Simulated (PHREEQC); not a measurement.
PHREEQC input (ion-association model, phreeqc.dat):

```
SOLUTION 1
  temp 85
  units mmol/kgw
  pH 7 charge
  Cl 4.4
  Zn 2.2
END
```

Output (species under 1e-10 mol/kgw left out):

```
Initial solution 1.

-----------------------------Solution composition------------------------------

	Elements           Molality       Moles

	Cl                4.400e-03   4.400e-03
	Zn                2.200e-03   2.200e-03

----------------------------Description of solution----------------------------

                                       pH  =   5.079      Charge balance
                                       pe  =   4.000
    Specific Conductance (µS/cm,  85°C)  = 1334
                        Density (g/cm³)  =   0.96888
                               Volume (L)  =   1.03243
                        Activity of water  =   1.000
                 Ionic strength (mol/kgw)  =   6.297e-03
                       Mass of water (kg)  =   1.000e+00
                 Total alkalinity (eq/kg)  =   7.328e-16
                       Temperature (°C)  =  85.00
                  Electrical balance (eq)  =   1.514e-14
 Percent error, 100*(Cat-|An|)/(Cat+|An|)  =   0.00
                               Iterations  =   7
                                  Total H  = 1.110125e+02
                                  Total O  = 5.550623e+01

----------------------------Distribution of species----------------------------

                                               Log       Log       Log    mole V
   Species          Molality    Activity  Molality  Activity     Gamma  cm³/mol

   H+              9.075e-06   8.335e-06    -5.042    -5.079    -0.037      0.00
   OH-             4.231e-08   3.842e-08    -7.374    -7.415    -0.042     -4.83
   H2O             5.551e+01   9.999e-01     1.744    -0.000     0.000     18.60
Cl            4.400e-03
   Cl-             4.253e-03   3.864e-03    -2.371    -2.413    -0.042     17.18
   ZnCl+           1.458e-04   1.326e-04    -3.836    -3.878    -0.041     17.66
   ZnCl2           6.546e-07   6.556e-07    -6.184    -6.183     0.001     38.90
   ZnOHCl          2.159e-08   2.162e-08    -7.666    -7.665     0.001     (0)
   ZnCl3-          4.219e-09   3.835e-09    -8.375    -8.416    -0.041     18.74
Zn            2.200e-03
   Zn+2            2.044e-03   1.409e-03    -2.689    -2.851    -0.162    -28.79
   ZnCl+           1.458e-04   1.326e-04    -3.836    -3.878    -0.041     17.66
   ZnOH+           9.011e-06   8.191e-06    -5.045    -5.087    -0.041     (0)
   ZnCl2           6.546e-07   6.556e-07    -6.184    -6.183     0.001     38.90
   ZnOHCl          2.159e-08   2.162e-08    -7.666    -7.665     0.001     (0)
   ZnCl3-          4.219e-09   3.835e-09    -8.375    -8.416    -0.041     18.74
   Zn(OH)2         2.549e-10   2.552e-10    -9.594    -9.593     0.001     (0)

------------------------------Saturation indices-------------------------------

  Phase               SI** log IAP   log K(358 K,   1 atm)

  H2(g)           -18.40    -21.52   -3.12  H2
  H2O(g)           -0.25     -0.00    0.25  H2O
  O2(g)           -30.10    -33.21   -3.11  O2
  Zn(OH)2(e)       -4.19      7.31   11.50  Zn(OH)2

**For a gas, SI = log10(fugacity). Fugacity = pressure * phi / 1 atm.
  For ideal gases, phi = 1.
```

Precipitation was switched off in this run. Away from 25 °C the constants follow the database's enthalpies or fits; those with neither stay at their 25 °C values. Rows of some solids may be left out of the saturation table. The pe isn't typed and stays at its default of 4, so the indices of metals, sulfur and redox gases mean little. Solids whose constants lack an enthalpy keep their 25 °C log K in the table.
